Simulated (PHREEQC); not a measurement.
NaOH is added in steps, without added water, to 1 kg of water holding 150 mmol/kgw HF, 0.17 mmol/kgw (NH4)2SiF6 and 2.4 mmol/kgw HCl, at 25 °C. O2 is buffered at 0.21 atm. CO2 from the air is kept out. No solid was allowed to form.

Base run: PHREEQC, ion-association model, wateq4f.dat. Each further column changes one thing. The table gives pH.

```csv
NaOH added (mol),base,HCl from 0.0024 to 0.00024 mol/kgw,diluted 100-fold with water,HCl replaced by NaCl at the same molality,solids may form
0,1.98,2.03,3.14,2.03,1.98
0.01333,2.27,2.31,12.02,2.32,2.27
0.02667,2.51,2.55,12.33,2.55,2.51
0.04,2.71,2.74,12.50,2.74,2.71
0.04667,2.80,2.83,12.57,2.83,2.80
0.06,2.96,2.99,12.67,2.99,2.96
0.07333,3.11,3.14,12.75,3.14,3.11
0.08667,3.27,3.30,12.82,3.30,3.27
0.1,3.44,3.47,12.88,3.47,3.44
0.1133,3.63,3.66,12.93,3.66,3.63
0.12,3.74,3.78,12.95,3.78,3.74
0.1333,4.02,4.09,12.99,4.09,4.02
0.1467,4.60,4.81,13.03,4.84,4.60
0.16,11.67,11.80,13.06,11.81,11.67
```

wateq4f.dat counts part of the HF as a dimer, H2F2, which phreeqc.dat doesn't know; its constant is uncertain. SiF6-2 is the database's only silicon fluoride. Solids allowed in the column 'solids may form': SiO2(a), Halite.
